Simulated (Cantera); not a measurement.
Input: 1 mol CH₂F₂, 9.7 mol H₂, held at 3473 K and 26.3 Torr.

Cantera equilibrium calculation (NASA polynomials, part measured and part estimated; ideal gas, pure solids and liquids). Candidate condensed phases: C, C₆H₆, C₇H₈, C₈H₁₈; 95 gas species. The numbers say what is thermodynamically allowed, not how fast it happens.

Base state: H 0.802, HF 0.0841, H₂ 0.0730, C 0.0150, F 0.0120, C₃ 0.00656, C₂ 0.00343, C₂H 0.00226 (mole fractions); condensed: gas only.

### Question
What changes in the equilibrium state with this change: CH₂F₂ replaced by CHF₃?

### Answer
```
species             before     after
----------------  --------  --------
H                    0.802     0.757
HF                  0.0841     0.129
H₂                  0.0730    0.0650
F                   0.0120    0.0195
C                   0.0150    0.0152
CF                0.000684   0.00113
C₂H₂ (acetylene)  0.000673  0.000617
C₅                 1.88e-5   2.02e-5
C₄                 1.53e-5   1.63e-5
```

### Question
What changes in the equilibrium state with this change: H₂ from 9.7 to 0.17 mol?

### Answer
```
species    before     after
-------  --------  --------
HF         0.0841     0.406
H           0.802     0.273
F          0.0120     0.171
CF       0.000684    0.0210
C₃        0.00656    0.0665
H₂         0.0730   0.00845
C₂        0.00343    0.0161
C          0.0150    0.0324
CF₂       8.59e-7  0.000375
C₅        1.88e-5  0.000893
C₂HF      1.39e-6   3.14e-5
```
